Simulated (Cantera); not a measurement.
Cantera with NASA thermochemical tables; ideal gases at 1 bar, condensed phases pure. Values are per mole of reaction as written; species without (g) are pure solids or liquids, kept so even where they would boil at 1 bar.

### Question
Between 423 and 1423 K, where is each reaction favourable under standard conditions?
- 3 Cl2(g) + 2 BN = 2 BCl3(g) + N2(g)
- BCl3(g) + N(g) = BN + 3 Cl(g)
- 2 BCl3(g) + N2(g) = 6 Cl(g) + 2 BN

### Answer
- 3 Cl2(g) + 2 BN = 2 BCl3(g) + N2(g): ΔG° is -335 kJ at 423 K and -411 kJ at 1423 K; it stays negative (K > 1). ΔH° is -308 kJ and ΔS° 72 J/K at 1423 K.
- BCl3(g) + N(g) = BN + 3 Cl(g): ΔG° is 15 kJ at 423 K and -59 kJ at 1423 K; it changes sign between 623 and 723 K. ΔH° is 53 kJ and ΔS° 79 J/K at 1423 K.
- 2 BCl3(g) + N2(g) = 6 Cl(g) + 2 BN: ΔG° is 926 kJ at 423 K and 651 kJ at 1423 K; it stays positive (K < 1). ΔH° is 1063 kJ and ΔS° 289 J/K at 1423 K.
